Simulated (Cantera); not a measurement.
Source: NASA polynomial tables (part measured, part estimated), evaluated in Cantera. Values are per mole of reaction as written; species without (g) are pure solids or liquids, kept so even where they would boil at 1 bar.

3 ZrO2(g) ⇌ 3 Zr + 2 O3(g), with ΔH° = 1142.2 kJ and ΔS° = -226.5 J/K at 300 K.

Task: How far is the shortcut ΔG° ≈ ΔH°(300 K) − T·ΔS°(300 K) from the full temperature-dependent value at 423, 523, 623, 723, 823, 923, 1023, 1123, 1223, 1323 K?

Result: 
```
T (K)  shortcut (kJ)  full (kJ)  difference (kJ)  difference in log10 K  condensed phases
-----  -------------  ---------  ---------------  ---------------------  ----------------
423           1238.0     1237.6              0.4                  -0.04             Zr(α)
523           1260.7     1259.5              1.1                  -0.11             Zr(α)
623           1283.3     1281.0              2.3                  -0.19             Zr(α)
723           1306.0     1302.1              3.8                  -0.28             Zr(α)
823           1328.6     1322.9              5.7                  -0.36             Zr(α)
923           1351.3     1343.3              8.0                  -0.45             Zr(α)
1023          1373.9     1363.3             10.6                  -0.54             Zr(α)
1123          1396.6     1383.0             13.6                  -0.63             Zr(α)
1223          1419.2     1401.4             17.8                  -0.76             Zr(β)
1323          1441.9     1419.5             22.4                  -0.88             Zr(β)
```
The shortcut ignores heat capacities and the phase changes listed.
